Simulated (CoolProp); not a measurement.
R1234yf at 335.34 K and 18 MPa flows at 0.99 m/s in a round tube of 25 mm bore and 0.25 µm roughness, fully developed (64/Re and Nu = 3.66 if laminar; Colebrook and Gnielinski if turbulent). Each further row changes one setting.

The numbers come from the reference Helmholtz-energy equation of state, Lemmon 2022 in CoolProp.

```tsv
case	Reynolds number	Darcy friction factor	pressure drop (Pa/m)	heat-transfer coefficient (W/(m² K))	mass flow (kg/h)
as stated	181000	0.0160	341	1790	1900
velocity 1.98 m/s	362000	0.0141	1200	3230	3790
diameter 50 mm	362000	0.0140	149	1610	7590
```

Viscosity comes from a separate model (Bell 2016), an estimate that may be off by 10 % or more. Thermal conductivity comes from a separate model (Perkins 2011).
